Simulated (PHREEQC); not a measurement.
PHREEQC input (ion-association model, phreeqc.dat):

```
SOLUTION 1
  temp 25
  units mol/kgw
  pH 7 charge
  S(6) 0.17
  Fe(2) 0.017
  Mn(2) 0.13
END
```

Output:

```
Initial solution 1.

-----------------------------Solution composition------------------------------

	Elements           Molality       Moles

	Fe(2)             1.700e-02   1.700e-02
	Mn(2)             1.300e-01   1.300e-01
	S(6)              1.700e-01   1.700e-01

----------------------------Description of solution----------------------------

                                       pH  =   1.908      Charge balance
                                       pe  =   4.000
    Specific Conductance (µS/cm,  25°C)  = 16548
                        Density (g/cm³)  =   1.01892
                               Volume (L)  =   1.00545
                        Activity of water  =   0.995
                 Ionic strength (mol/kgw)  =   3.302e-01
                       Mass of water (kg)  =   1.000e+00
                 Total alkalinity (eq/kg)  =  -4.600e-02
                       Temperature (°C)  =  25.00
                  Electrical balance (eq)  =  -1.247e-13
 Percent error, 100*(Cat-|An|)/(Cat+|An|)  =  -0.00
                               Iterations  =   9
                                  Total H  = 1.110584e+02
                                  Total O  = 5.618622e+01

----------------------------Distribution of species----------------------------

                                               Log       Log       Log    mole V
   Species          Molality    Activity  Molality  Activity     Gamma  cm³/mol

   H+              1.587e-02   1.236e-02    -1.799    -1.908    -0.109      0.00
   OH-             1.224e-12   8.154e-13   -11.912   -12.089    -0.176     -3.24
   H2O             5.551e+01   9.955e-01     1.744    -0.002     0.000     18.07
Fe(2)         1.700e-02
   Fe+2            8.819e-03   2.487e-03    -2.055    -2.604    -0.550    -21.06
   FeSO4           7.306e-03   7.883e-03    -2.136    -2.103     0.033     18.97
   FeHSO4+         8.749e-04   6.403e-04    -3.058    -3.194    -0.136     (0)
   FeOH+           8.966e-11   6.337e-11   -10.047   -10.198    -0.151     (0)
   Fe(OH)2         4.027e-20   4.345e-20   -19.395   -19.362     0.033     (0)
   Fe(OH)3-        1.840e-28   1.300e-28   -27.735   -27.886    -0.151     (0)
H(0)          2.004e-15
   H2              1.002e-15   1.081e-15   -14.999   -14.966     0.033     28.61
Mn(2)         1.300e-01
   Mn+2            7.110e-02   2.005e-02    -1.148    -1.698    -0.550    -17.07
   MnSO4           5.890e-02   6.355e-02    -1.230    -1.197     0.033     22.54
   MnOH+           5.876e-11   4.152e-11   -10.231   -10.382    -0.151     (0)
   Mn(OH)3-        2.351e-31   1.662e-31   -30.629   -30.779    -0.151     (0)
O(0)          0.000e+00
   O2              0.000e+00   0.000e+00   -62.485   -62.452     0.033     30.40
S(6)          1.700e-01
   SO4-2           7.366e-02   1.782e-02    -1.133    -1.749    -0.616     16.56
   MnSO4           5.890e-02   6.355e-02    -1.230    -1.197     0.033     22.54
   HSO4-           2.926e-02   2.141e-02    -1.534    -1.669    -0.136     40.76
   FeSO4           7.306e-03   7.883e-03    -2.136    -2.103     0.033     18.97
   FeHSO4+         8.749e-04   6.403e-04    -3.058    -3.194    -0.136     (0)

------------------------------Saturation indices-------------------------------

  Phase               SI** log IAP   log K(298 K,   1 atm)

  H2(g)           -11.87    -14.97   -3.10  H2
  H2O(g)           -1.50     -0.00    1.50  H2O
  Hausmannite     -42.87     18.16   61.03  Mn3O4
  Manganite       -17.32      8.02   25.34  MnOOH
  Melanterite      -2.16     -4.37   -2.21  FeSO4:7H2O
  O2(g)           -59.56    -62.45   -2.89  O2
  Pyrochroite     -13.09      2.11   15.20  Mn(OH)2
  Pyrolusite      -27.45     13.93   41.38  MnO2:H2O

**For a gas, SI = log10(fugacity). Fugacity = pressure * phi / 1 atm.
  For ideal gases, phi = 1.
```

This is a speciation only: nothing precipitates in the calculation. Rows of some solids may be left out of the saturation table. The pe isn't typed and stays at its default of 4, so the indices of metals, sulfur and redox gases mean little.
